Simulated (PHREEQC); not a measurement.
PHREEQC input (ion-association model, wateq4f.dat):

```
SOLUTION 1
  temp 25
  units mol/kgw
  pH 7 charge
  F 0.2039
  N(-3) 0.113
  Si 0.021
END
```

Output (species under 1e-10 mol/kgw left out):

```
Initial solution 1.

-----------------------------Solution composition------------------------------

	Elements           Molality       Moles

	F                 2.039e-01   2.039e-01
	N(-3)             1.130e-01   1.130e-01
	Si                2.100e-02   2.100e-02

----------------------------Description of solution----------------------------

                                       pH  =   4.156      Charge balance
                                       pe  =   4.000
                        Activity of water  =   0.996
                 Ionic strength (mol/kgw)  =   1.341e-01
                       Mass of water (kg)  =   1.000e+00
                 Total alkalinity (eq/kg)  =  -9.090e-02
                       Temperature (°C)  =  25.00
                  Electrical balance (eq)  =  -5.607e-12
 Percent error, 100*(Cat-|An|)/(Cat+|An|)  =  -0.00
                               Iterations  =  13
                                  Total H  = 1.114713e+02
                                  Total O  = 5.550622e+01

----------------------------Distribution of species----------------------------

                                               Log       Log       Log    mole V
   Species          Molality    Activity  Molality  Activity     Gamma  cm³/mol

   H+              8.588e-05   6.986e-05    -4.066    -4.156    -0.090      0.00
   OH-             1.933e-10   1.428e-10    -9.714    -9.845    -0.131     (0)
   H2O             5.551e+01   9.964e-01     1.744    -0.002     0.000     18.07
F             2.039e-01
   F-              6.964e-02   5.146e-02    -1.157    -1.289    -0.131     (0)
   SiF6-2          2.100e-02   7.174e-03    -1.678    -2.144    -0.466     (0)
   HF              5.227e-03   5.391e-03    -2.282    -2.268     0.013     (0)
   HF2-            1.441e-03   1.064e-03    -2.841    -2.973    -0.131     (0)
   H2F2            7.344e-05   7.574e-05    -4.134    -4.121     0.013     (0)
N(-3)         1.130e-01
   NH4+            1.130e-01   8.647e-02    -0.947    -1.063    -0.116     (0)
   NH3             7.054e-07   7.054e-07    -6.152    -6.152     0.000     (0)
Si            2.100e-02
   SiF6-2          2.100e-02   7.174e-03    -1.678    -2.144    -0.466     (0)
   H4SiO4          1.024e-08   1.057e-08    -7.990    -7.976     0.013     (0)

------------------------------Saturation indices-------------------------------

  Phase               SI** log IAP   log K(298 K,   1 atm)

  Chalcedony       -4.42     -7.97   -3.55  SiO2
  Cristobalite     -4.39     -7.97   -3.59  SiO2
  H2(g)           -16.31    -19.46   -3.15  H2
  H2O(g)           -1.51     -0.00    1.51  H2O
  NH3(g)           -7.92     -6.15    1.77  NH3
  O2(g)           -50.57    -53.46   -2.89  O2
  Quartz           -3.99     -7.97   -3.98  SiO2
  Silicagel        -4.95     -7.97   -3.02  SiO2
  SiO2(a)          -5.26     -7.97   -2.71  SiO2

**For a gas, SI = log10(fugacity). Fugacity = pressure * phi / 1 atm.
  For ideal gases, phi = 1.
```

No solid was allowed to form. SiF6-2 is the database's only silicon fluoride. Rows of some solids may be left out of the saturation table. The pe isn't typed and stays at its default of 4, so the indices of metals, sulfur and redox gases mean little.
